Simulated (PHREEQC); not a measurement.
TMAH is added in steps, without added water, to 1 kg of water holding 0.009 mol/kgw HF, 0.0067 mol/kgw NH4HF2 and 0.00068 mol/kgw H3PO4, at 55 °C. Oxygen is held at 0.21 atm. CO2 is held at log p = -2 (atm). No solid was allowed to form.

Base run: PHREEQC, ion-association model, phreeqc.dat. Each further column changes one thing. The table gives H2PO4- (mol/kgw).

| TMAH added (mol) | base | database wateq4f.dat | metal-ligand complexes left out | Debye-Hückel limiting law | Davies equation for every ion |
|---|---|---|---|---|---|
| 0 | 0.000581 | 0.000582 | 0.000581 | 0.000581 | 0.000581 |
| 0.01233 | 0.000669 | 0.000669 | 0.000669 | 0.000669 | 0.000669 |
| 0.02467 | 8.27e-5 | 8.29e-5 | 8.27e-5 | 7.58e-5 | 8.23e-5 |
| 0.037 | 3.26e-5 | 3.26e-5 | 3.26e-5 | ___ | 3.24e-5 |
| 0.04933 | 1.98e-5 | 1.98e-5 | 1.98e-5 | ___ | 1.97e-5 |
| 0.06167 | 1.41e-5 | 1.41e-5 | 1.41e-5 | 1.19e-5 | 1.41e-5 |
| 0.074 | 1.09e-5 | 1.09e-5 | 1.09e-5 | ___ | 1.09e-5 |

Q: Some entries are withheld; supply them.

A: 
- 0.037, Debye-Hückel limiting law: 2.89e-5
- 0.04933, Debye-Hückel limiting law: 1.71e-5
- 0.074, Debye-Hückel limiting law: 8.96e-6

(CH3)4N+ isn't in the database: it is added as a free cation with an ion size of 4 Å. Away from 25 °C the constants follow the database's enthalpies or fits; those with neither stay at their 25 °C values. H3PO4, which wateq4f.dat lacks, is added to it with the constant of phreeqc.dat. phreeqc.dat and wateq4f.dat share most of their constants, so their agreement is no independent check.
